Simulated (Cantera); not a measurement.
**Thermodynamics of silicon carbide growth, feed (CH3)2SiCl2 + HCl + H2**

A closed system holds: 1 mol (CH3)2SiCl2, 0.12 mol HCl, a varied amount of H2, at 1.00 bar.

Cantera equilibrium calculation (NASA polynomials, part measured and part estimated; ideal gas, pure solids and liquids). Candidate condensed phases: C, C6H6, C7H8, C8H18, Si, SiC; 109 gas species. The feed counts by its element totals alone. The tables' values for SiCl3 are old estimates. Rates play no part.

### Question
Map the stable condensed phases over T = 900, 1000, 1100, 1200, 1300, 1400, 1500, 1600, 1700, 1800, 1900 K and n(H2) in mol = 160, 200, 240, 290, 350, 430, 520, 630, 760, 930, 1100.

### Answer
```
T in K \ n(H2) in mol
          160  200  240  290  350  430  520  630  760  930 1100
   1900     A    A    A    A    A    A    A    A    B    B    B
   1800     A    A    A    A    A    A    A    A    A    B    B
   1700     A    A    A    A    A    A    A    A    A    B    B
   1600     A    A    A    A    A    A    A    B    B    B    B
   1500     A    A    A    A    A    B    B    B    B    B    B
   1400     A    A    B    B    B    B    B    B    B    B    B
   1300     B    B    B    B    B    B    B    B    B    B    B
   1200     B    B    B    B    B    B    B    B    B    B    B
   1100     B    B    B    B    B    B    B    B    B    B    B
   1000     B    B    B    B    B    B    B    B    B    B    B
    900     B    B    B    B    B    B    B    B    B    B    B
```
A: C + SiC; B: SiC.
